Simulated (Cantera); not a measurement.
**Premixed flame**

A freely propagating, adiabatic, planar premixed flame of C2H6 : O2 : N2 = 1 : 2.33 : 10.3 (molar parts), equivalence ratio 1.5, unburnt at 700 K and 1.97 atm; unity-Lewis-number transport, grid criteria slope 0.08 and curve 0.16, no radiation.

Model: GRI-Mech 3.0 (53 species, 325 reactions), integrated in Cantera. Unity Lewis numbers drop preferential diffusion, which matters most where H2 and H carry the flame. Burning velocities carry a grid error of a few per cent, more on coarse grids.

| z (mm) | T (K) | u (m/s) | x C2H6 | x O2 | x C2H2 | x HO2 | x O | x H2O |
|---|---|---|---|---|---|---|---|---|
| -0.912 | 702 | 0.581 | 0.0732 | 0.171 | 5.79e-6 | 7.12e-7 | <1e-8 | 0.000174 |
| -0.608 | 709 | 0.587 | 0.0727 | 0.170 | 3.17e-5 | 3.99e-6 | <1e-8 | 0.000952 |
| -0.456 | 730 | 0.607 | 0.0710 | 0.167 | 0.000113 | 1.48e-5 | <1e-8 | 0.00338 |
| -0.304 | 833 | 0.699 | 0.0628 | 0.153 | 0.000499 | 7.72e-5 | <1e-8 | 0.0150 |
| -0.152 | 1227 | 1.07 | 0.0313 | 0.0996 | 0.00200 | 0.000312 | 1.37e-6 | 0.0598 |
| -0.0760 | 1566 | 1.42 | 0.00889 | 0.0559 | 0.00345 | 0.000142 | 2.96e-5 | 0.0961 |
| 0 | 1876 | 1.74 | 0.000328 | 0.0198 | 0.00411 | 2.53e-5 | 0.000153 | 0.125 |
| 0.0760 | 2021 | 1.88 | 2.26e-6 | 0.00498 | 0.00208 | 3.42e-6 | 0.000164 | 0.134 |
| 0.152 | 2067 | 1.93 | 1.06e-7 | 0.00128 | 0.000903 | 7.27e-7 | 0.000106 | 0.135 |
| 0.304 | 2091 | 1.95 | <1e-8 | 0.000151 | 0.000258 | 9.74e-8 | 5.06e-5 | 0.134 |
| 0.608 | 2102 | 1.96 | <1e-8 | 2.61e-5 | 5.46e-5 | 2.39e-8 | 2.33e-5 | 0.133 |
| 1.22 | 2109 | 1.96 | <1e-8 | 1.03e-5 | 8.35e-6 | <1e-8 | 1.05e-5 | 0.133 |
| 2.43 | 2114 | 1.97 | <1e-8 | 4.34e-6 | 1.13e-6 | <1e-8 | 4.50e-6 | 0.134 |
x: mole fraction of selected species; z is measured from the peak of heat release.

```json
{
 "laminar_burning_velocity": "58.0 cm/s",
 "thermal_thickness": "0.304 mm",
 "peak x(C2H2)": "0.00428",
 "peak x(HO2)": "0.000314",
 "peak x(O)": "0.000181",
 "grid_points": "144"
}
```
